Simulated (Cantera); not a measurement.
Cantera with NASA thermochemical tables; ideal gases at 1 bar, condensed phases pure. Values are per mole of reaction as written; species without (g) are pure solids or liquids, kept so even where they would boil at 1 bar. NbO: taken at fixed stoichiometry.

**Question.** Between 850 and 1350 K, where is each reaction favourable under standard conditions?
- NbO + Nb2O5 ⇌ 3 NbO2(g)

**Answer.** 
- NbO + Nb2O5 ⇌ 3 NbO2(g): ΔG° is 1195 kJ at 850 K and 911 kJ at 1350 K; it stays positive (K < 1). ΔH° is 1661 kJ and ΔS° 556 J/K at 1350 K.
